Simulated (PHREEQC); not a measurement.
PHREEQC input (ion-association model, wateq4f.dat):

```
SOLUTION 1
  temp 80
  units mol/kgw
  pH 7 charge
  S(6) 0.0909
  Zn 0.0099
  Cl 4.2e-05
  K 4.2e-05
  Mn(2) 0.081
END
```

Output (species under 1e-12 mol/kgw left out):

```
Initial solution 1.

-----------------------------Solution composition------------------------------

	Elements           Molality       Moles

	Cl                4.200e-05   4.200e-05
	K                 4.200e-05   4.200e-05
	Mn(2)             8.100e-02   8.100e-02
	S(6)              9.090e-02   9.090e-02
	Zn                9.900e-03   9.900e-03

----------------------------Description of solution----------------------------

                                       pH  =   5.460      Charge balance
                                       pe  =   4.000
                        Activity of water  =   0.998
                 Ionic strength (mol/kgw)  =   1.518e-01
                       Mass of water (kg)  =   1.000e+00
                 Total alkalinity (eq/kg)  =   9.721e-17
                       Temperature (°C)  =  80.00
                  Electrical balance (eq)  =   1.566e-14
 Percent error, 100*(Cat-|An|)/(Cat+|An|)  =   0.00
                               Iterations  =   7
                                  Total H  = 1.110125e+02
                                  Total O  = 5.586984e+01

----------------------------Distribution of species----------------------------

                                               Log       Log       Log    mole V
   Species          Molality    Activity  Molality  Activity     Gamma  cm³/mol

   H+              4.381e-06   3.466e-06    -5.358    -5.460    -0.102      0.00
   OH-             9.989e-08   7.034e-08    -7.000    -7.153    -0.152     (0)
   H2O             5.551e+01   9.978e-01     1.744    -0.001     0.000     18.54
Cl            4.200e-05
   Cl-             3.925e-05   2.778e-05    -4.406    -4.556    -0.150     (0)
   MnCl+           1.653e-06   1.214e-06    -5.782    -5.916    -0.134     (0)
   ZnCl+           1.096e-06   7.838e-07    -5.960    -6.106    -0.146     (0)
   ZnOHCl          3.460e-10   3.583e-10    -9.461    -9.446     0.015     (0)
   ZnCl2           2.654e-11   2.748e-11   -10.576   -10.561     0.015     (0)
   MnCl2           1.422e-11   1.472e-11   -10.847   -10.832     0.015     (0)
K             4.200e-05
   K+              3.621e-05   2.564e-05    -4.441    -4.591    -0.150     (0)
   KSO4-           5.786e-06   4.289e-06    -5.238    -5.368    -0.130     (0)
Mn(2)         8.100e-02
   MnSO4           4.730e-02   4.898e-02    -1.325    -1.310     0.015     (0)
   Mn+2            3.370e-02   1.073e-02    -1.472    -1.970    -0.497     (0)
   MnOH+           4.761e-06   3.496e-06    -5.322    -5.456    -0.134     (0)
   MnCl+           1.653e-06   1.214e-06    -5.782    -5.916    -0.134     (0)
   MnCl2           1.422e-11   1.472e-11   -10.847   -10.832     0.015     (0)
S(6)          9.090e-02
   MnSO4           4.730e-02   4.898e-02    -1.325    -1.310     0.015     (0)
   SO4-2           3.695e-02   1.059e-02    -1.432    -1.975    -0.543     (0)
   ZnSO4           4.636e-03   4.801e-03    -2.334    -2.319     0.015     (0)
   Zn(SO4)2-2      9.943e-04   2.890e-04    -3.002    -3.539    -0.537     (0)
   HSO4-           2.017e-05   1.462e-05    -4.695    -4.835    -0.140     (0)
   KSO4-           5.786e-06   4.289e-06    -5.238    -5.368    -0.130     (0)
Zn            9.900e-03
   ZnSO4           4.636e-03   4.801e-03    -2.334    -2.319     0.015     (0)
   Zn+2            4.249e-03   1.353e-03    -2.372    -2.869    -0.497     (0)
   Zn(SO4)2-2      9.943e-04   2.890e-04    -3.002    -3.539    -0.537     (0)
   ZnOH+           1.969e-05   1.446e-05    -4.706    -4.840    -0.134     (0)
   ZnCl+           1.096e-06   7.838e-07    -5.960    -6.106    -0.146     (0)
   Zn(OH)2         1.363e-09   1.411e-09    -8.866    -8.850     0.015     (0)
   ZnOHCl          3.460e-10   3.583e-10    -9.461    -9.446     0.015     (0)
   ZnCl2           2.654e-11   2.748e-11   -10.576   -10.561     0.015     (0)

------------------------------Saturation indices-------------------------------

  Phase               SI** log IAP   log K(353 K,   1 atm)

  Bianchite        -3.07     -4.85   -1.78  ZnSO4:6H2O
  Birnessite      -15.73     27.87   43.60  MnO2
  Goslarite        -3.27     -4.85   -1.58  ZnSO4:7H2O
  H2(g)           -18.92    -22.27   -3.35  H2
  H2O(g)           -0.31     -0.00    0.31  H2O
  Hausmannite      -3.77     45.77   49.54  Mn3O4
  Manganite        -6.93     18.41   25.34  MnOOH
  MnCl2:4H2O      -15.78    -11.09    4.69  MnCl2:4H2O
  MnSO4            -4.85     -3.94    0.90  MnSO4
  Nsutite         -14.69     27.87   42.56  MnO2
  O2(g)           -29.75    -32.85   -3.11  O2
  Pyrochroite      -6.25      8.95   15.20  Mn(OH)2
  Pyrolusite       -6.08     27.87   33.95  MnO2
  Zincite(c)       -0.59      8.05    8.64  ZnO
  Zincosite        -5.66     -4.84    0.82  ZnSO4
  Zn(OH)2-a        -4.40      8.05   12.45  Zn(OH)2
  Zn(OH)2-b        -3.70      8.05   11.75  Zn(OH)2
  Zn(OH)2-c        -4.15      8.05   12.20  Zn(OH)2
  Zn(OH)2-e        -3.45      8.05   11.50  Zn(OH)2
  Zn(OH)2-g        -3.66      8.05   11.71  Zn(OH)2
  Zn2(OH)2SO4      -4.29      3.21    7.50  Zn2(OH)2SO4
  Zn2(OH)3Cl       -9.12      6.08   15.20  Zn2(OH)3Cl
  Zn3O(SO4)2      -13.58     -1.64   11.94  ZnO:2ZnSO4
  Zn4(OH)6SO4      -9.09     19.31   28.40  Zn4(OH)6SO4
  Zn5(OH)8Cl2     -18.28     20.22   38.50  Zn5(OH)8Cl2
  ZnCl2           -17.02    -11.98    5.03  ZnCl2
  ZnMetal         -32.43    -10.87   21.56  Zn
  ZnO(a)           -3.26      8.05   11.31  ZnO
  ZnSO4:H2O        -3.06     -4.84   -1.78  ZnSO4:H2O

**For a gas, SI = log10(fugacity). Fugacity = pressure * phi / 1 atm.
  For ideal gases, phi = 1.
```

Precipitation was switched off in this run. At this temperature some constants are extrapolated from 25 °C, and those without enthalpy data are left unchanged. Rows of some solids may be left out of the saturation table. The pe isn't typed and stays at its default of 4, so the indices of metals, sulfur and redox gases mean little. Solids whose constants lack an enthalpy keep their 25 °C log K in the table.
